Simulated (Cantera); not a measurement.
**Equilibrium for thermal oxidation and active oxidation of silicon: Si + H2O + H2 + CO2**

Input: 1 mol Si, 1.7 mol H2O, 34 mol H2, 0.41 mol CO2.

These are equilibrium values from Cantera (NASA tables, ideal gas, pure condensed phases), not measurements of a reactor. Candidate condensed phases: C, C6H6, C7H8, C8H18, H2O, Si, SiC, SiO2; 123 gas species. The tables hold silica as quartz up to 1696 K and as liquid above; real silica turns to tridymite and cristobalite and melts near 1996 K. Gases not in the tables: Si(OH)4. Equilibrium is a limit: real reactors are often held back by kinetics, nucleation or transport.

Stable condensed phases:

```
T in °C \ P in Pa
            0.10     1.5      22     320    4600   68000 1000000
   1800        A       A       A       A       A       B       B
   1700        A       A       A       A       A       B       B
   1600        A       A       A       A       B       B       B
   1500        A       A       A       B       B       B       B
   1400        A       A       B       B       B       B       B
   1300        A       B       B       B       B       B       B
   1200        B       B       B       B       B       B       B
   1100        B       B       B       B       B       B       B
   1000        B       B       B       B       B       B       B
    900        B       B       B       B       B       B       B
    800        B       B       B       B       B       B       B
    700        B       B       B       B       B       B       B
```

A: gas only; B: SiO2.
